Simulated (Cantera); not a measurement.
A closed system holds: 1 mol SrF2, 28 mol H2, 0.19 mol N2, held at 1248 K and 0.000825 Torr.

These are equilibrium values from Cantera (NASA tables, ideal gas, pure condensed phases), not measurements of a reactor. Rates play no part.

```
species         before     after
------------  --------  --------
H             0.000442     0.799
H2               0.986     0.140
HF             0.00283    0.0375
Sr            0.000506    0.0177
F                <1e-9  0.000106
SrF2           0.00189   5.57e-5
N2             0.00670   0.00379
SrF            0.00182   0.00216
SrF2(s), mol     0.880         0
```
Gas species are given as mole fractions.

Question: Which change was made?
A) pressure from 0.000825 Torr to 97.5 Torr
B) temperature from 1248 K to 2048 K
C) temperature from 1248 K to 1400 K
D) temperature from 1248 K to 1825 K

Answer: B, temperature from 1248 K to 2048 K
